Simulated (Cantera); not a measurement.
Dilute partial oxidation

An isothermal, constant-pressure homogeneous reactor starts with C2H4 : O2 : N2 = 0.0067 : 0.0021 : 1 (molar parts), equivalence ratio 9.6, at 1450 K and 11.0 bar.

Cantera simulation using GRI-Mech 3.0 (53 species, 325 reactions); the numbers are that mechanism's predictions, not measurements. GRI-Mech 3.0 was tuned for natural gas; its chemistry of ethylene as a main component is partial and can be far from experiment. GRI-Mech 3.0 stops at C3 and has no aromatics, soot or wall deposition, so with more carbon than oxygen in the feed, carbon stays in small species such as C2H2 where larger ones or solid carbon would form.

| t (s) | x C2H4 | x O2 | x N2O | x C2H | x HO2 | x CH2O |
|---|---|---|---|---|---|---|
| 2.00e-6 | 0.00664 | 0.00208 | <1e-12 | <1e-12 | 4.36e-11 | 6.21e-11 |
| 6.32e-6 | 0.00664 | 0.00208 | <1e-12 | <1e-12 | 5.87e-10 | 7.54e-10 |
| 2.00e-5 | 0.00664 | 0.00208 | 1.42e-12 | <1e-12 | 2.17e-8 | 2.79e-8 |
| 6.32e-5 | 0.00607 | 0.00189 | 1.92e-9 | 1.92e-8 | 5.74e-6 | 3.80e-5 |
| 0.000200 | 0.00385 | 0.000993 | 8.34e-9 | 1.65e-8 | 1.94e-6 | 3.94e-5 |
| 0.000632 | 0.00242 | 0.000484 | 1.08e-8 | 6.05e-9 | 6.49e-7 | 1.43e-5 |
| 0.00200 | 0.00129 | 0.000213 | 1.00e-8 | 2.58e-9 | 2.03e-7 | 4.18e-6 |
| 0.00632 | 0.000543 | 8.61e-5 | 5.96e-9 | 1.16e-9 | 5.21e-8 | 1.12e-6 |
| 0.0200 | 0.000222 | 3.04e-5 | 1.35e-9 | 5.24e-10 | 1.04e-8 | 2.95e-7 |
| 0.0632 | 0.000143 | 6.86e-6 | 7.67e-11 | 2.93e-10 | 1.47e-9 | 6.01e-8 |
| 0.200 | 0.000137 | 2.76e-7 | 2.27e-12 | 2.41e-10 | 5.04e-11 | 4.97e-9 |
| 0.632 | 0.000138 | 1.88e-11 | <1e-12 | 2.38e-10 | <1e-12 | 2.62e-9 |
| 2.00 | 0.000141 | <1e-12 | <1e-12 | 2.36e-10 | <1e-12 | 2.35e-9 |
x: mole fraction; the columns are a selection and need not sum to one.

Equilibrium at this temperature and pressure: C2H4 1.33e-5, O2 <1e-12, N2O <1e-12, C2H 1.32e-11, HO2 <1e-12, CH2O 1.68e-10 (gas phase only).
